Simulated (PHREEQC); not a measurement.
Dissolve 1.3 mol NH4Cl and 0.0019 mol Na2HPO4 per kg of water at 20 °C. Closed to the air; pH follows from the charge balance.

Model: ion-association model, phreeqc.dat, run in PHREEQC.

Each row changes one thing in this solution. This is a speciation only: nothing precipitates in the calculation.

| case | pH | ionic strength (mol/kgw) | HPO4-2 (mol/kgw) | H2PO4- (mol/kgw) | PO4-3 (mol/kgw) |
|---|---|---|---|---|---|
| as made | 6.66 | 1.30 | 0.00101 | 0.000887 | 3.59e-8 |
| diluted 10-fold with water | 6.55 | 0.130 | … | 0.000129 | … |
| Na2HPO4 from 0.0019 to 0.00209 mol/kgw | 6.69 | 1.30 | 0.00114 | 0.000943 | 4.33e-8 |
| Na2HPO4 replaced by K2HPO4 at the same molality | 6.66 | 1.30 | 0.00101 | 0.000887 | 3.59e-8 |
| temperature from 20 to 40 °C | 6.24 | 1.30 | 0.000629 | 0.00127 | 1.34e-8 |
| Na2HPO4 from 0.0019 to 0.0038 mol/kgw | 6.85 | 1.31 | 0.00242 | … | 1.33e-7 |
| NH4Cl left out | 9.23 | … | 0.00187 | 1.45e-5 | 1.94e-6 |
| 0.017 mol/kgw TMAH added | 7.95 | 1.31 | 0.00181 | 8.15e-5 | 1.26e-6 |

Question: Fill in the missing entries.

Answer: 
- diluted 10-fold with water, HPO4-2 (mol/kgw): 6.14e-5
- diluted 10-fold with water, PO4-3 (mol/kgw): 4.03e-10
- Na2HPO4 from 0.0019 to 0.0038 mol/kgw, H2PO4- (mol/kgw): 0.00137
- NH4Cl left out, ionic strength (mol/kgw): 0.00567

The ionic strength passes 0.7 mol/kgw, the rough limit of the ion-association models, in as made; Na2HPO4 from 0.0019 to 0.00209 mol/kgw; Na2HPO4 replaced by K2HPO4 at the same molality; temperature from 20 to 40 °C; Na2HPO4 from 0.0019 to 0.0038 mol/kgw; 0.017 mol/kgw TMAH added. (CH3)4N+ isn't in the database: it is added as a free cation with an ion size of 4 Å. At this temperature some constants are extrapolated from 25 °C, and those without enthalpy data are left unchanged.
